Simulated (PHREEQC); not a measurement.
Part of a PHREEQC output (ion-association model, wateq4f.dat) (species under 1e-09 mol/kgw left out):

```
Initial solution 1.

-----------------------------Solution composition------------------------------

	Elements           Molality       Moles

	Fe(2)             6.600e-04   6.600e-04
	Ni                1.000e-03   1.000e-03
	S(6)              1.660e-03   1.660e-03

----------------------------Description of solution----------------------------

                                       pH  =   6.338      Charge balance
                                       pe  =   4.000
                        Activity of water  =   1.000
                 Ionic strength (mol/kgw)  =   5.804e-03
                       Mass of water (kg)  =   1.000e+00
                 Total alkalinity (eq/kg)  =   2.002e-16
                       Temperature (°C)  =  25.00
                  Electrical balance (eq)  =   2.819e-15
 Percent error, 100*(Cat-|An|)/(Cat+|An|)  =   0.00
                               Iterations  =   4
                                  Total H  = 1.110124e+02
                                  Total O  = 5.551286e+01

----------------------------Distribution of species----------------------------

                                               Log       Log       Log    mole V
   Species          Molality    Activity  Molality  Activity     Gamma  cm³/mol

   H+              4.944e-07   4.596e-07    -6.306    -6.338    -0.032      0.00
   OH-             2.365e-08   2.178e-08    -7.626    -7.662    -0.036     (0)
   H2O             5.551e+01   9.999e-01     1.744    -0.000     0.000     18.07
Fe(2)         6.600e-04
   Fe+2            5.801e-04   4.250e-04    -3.237    -3.372    -0.135     (0)
   FeSO4           7.963e-05   7.973e-05    -4.099    -4.098     0.001     (0)
   FeOH+           3.166e-07   2.924e-07    -6.500    -6.534    -0.035     (0)
Ni            1.000e-03
   Ni+2            8.705e-04   6.294e-04    -3.060    -3.201    -0.141     (0)
   NiSO4           1.293e-04   1.295e-04    -3.888    -3.888     0.001     (0)
   NiOH+           2.050e-07   1.890e-07    -6.688    -6.724    -0.035     (0)
   Ni(SO4)2-2      1.015e-08   7.337e-09    -7.994    -8.135    -0.141     (0)
S(6)          1.660e-03
   SO4-2           1.451e-03   1.055e-03    -2.838    -2.977    -0.138     (0)
   NiSO4           1.293e-04   1.295e-04    -3.888    -3.888     0.001     (0)
   FeSO4           7.963e-05   7.973e-05    -4.099    -4.098     0.001     (0)
   HSO4-           5.110e-08   4.715e-08    -7.292    -7.327    -0.035     (0)
   Ni(SO4)2-2      1.015e-08   7.337e-09    -7.994    -8.135    -0.141     (0)

------------------------------Saturation indices-------------------------------

  Phase               SI** log IAP   log K(298 K,   1 atm)

  Bunsenite        -2.98      9.47   12.45  NiO
  H2(g)           -20.68    -23.83   -3.15  H2
  H2O(g)           -1.51     -0.00    1.51  H2O
  Melanterite      -4.14     -6.35   -2.21  FeSO4:7H2O
  Morenosite       -3.82     -6.18   -2.36  NiSO4:7H2O
  Ni(OH)2          -1.33      9.47   10.80  Ni(OH)2
  Ni4(OH)6SO4      -9.76     22.24   32.00  Ni4(OH)6SO4
  O2(g)           -41.84    -44.73   -2.89  O2
  Retgersite       -4.14     -6.18   -2.04  NiSO4:6H2O

**For a gas, SI = log10(fugacity). Fugacity = pressure * phi / 1 atm.
  For ideal gases, phi = 1.
```

What share of the Ni does its main species hold, and what mean charge does dissolved Ni carry?

Ni+2 holds 87 % of the Ni; over all its species the charge per Ni is 1.74.

This is a speciation only: nothing precipitates in the calculation. Species that the database lacks are ignored. Rows of some solids may be left out of the saturation table. The pe isn't typed and stays at its default of 4, so the indices of metals, sulfur and redox gases mean little.
